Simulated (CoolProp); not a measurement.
A single-stage vapour-compression cycle with the fluid: evaporating at 272.15 K (dew point), condensing at 296.15 K (bubble point), superheat 0 K, subcooling 0 K, compressor efficiency 0.6, no pressure losses. The same conditions are run with several fluids, on thermodynamics alone (safety and materials aside).

The numbers come from the reference Helmholtz-energy equation of state of each fluid (R1234ze(E): Thol 2016; R1123: Akasaka 2020; R1224YDZ: Akasaka 2023; R115: Lemmon 2016; R236EA: Rui 2013; trans-2-butene: Lemmon 2005) in CoolProp.

| fluid | cooling COP | pressure ratio | discharge temperature (K) | refrigerating effect (kJ/kg) | volumetric capacity (kJ/m³) |
|---|---|---|---|---|---|
| R1234ze(E) | 6.04 | 2.25 | 305.8 | 152 | 1720 |
| R1123 | 5.52 | 1.92 | 311.1 | 135 | 6350 |
| R1224YDZ | … | 2.61 | … | … | 536 |
| R115 | 5.65 | 2.01 | 299.5 | 83.5 | 2770 |
| R236EA | 6.09 | 2.56 | 302.0 | 139 | 726 |
| trans-2-butene | 6.26 | 2.33 | 311.1 | 352 | 858 |

### Question
Some entries are withheld; supply them.

### Answer

- R1224YDZ, cooling COP: 6.20
- R1224YDZ, discharge temperature (K): 306.7
- R1224YDZ, refrigerating effect (kJ/kg): 150
